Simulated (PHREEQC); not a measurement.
Synthetic water in mg/L, 60 °C, pH 1.82, pe 9.2: Na 675; K 24.6; Ca 84.4; Mg 98.6; Cl 418; S(6) as SO4 2890; Sr 73.3; Zn 23; Mn(2) 36.

Valence states are taken as typed.

Computed with PHREEQC (ion-association model, phreeqc.dat).

Problem. The ionic strength comes out as 0.0676 mol/kgw. What activity coefficients do ZnCl+, KSO4-, Mg+2, Zn(SO4)2-2, Cl- get?

Solution. ZnCl+ 0.79, KSO4- 0.80, Mg+2 0.43, Zn(SO4)2-2 0.39, Cl- 0.78.

This is a speciation only: nothing precipitates in the calculation. Examples of supersaturated solids here: Celestite. Others may be too. Complexes and solids missing from the database can't appear. Constants without temperature data keep their 25 °C values here.
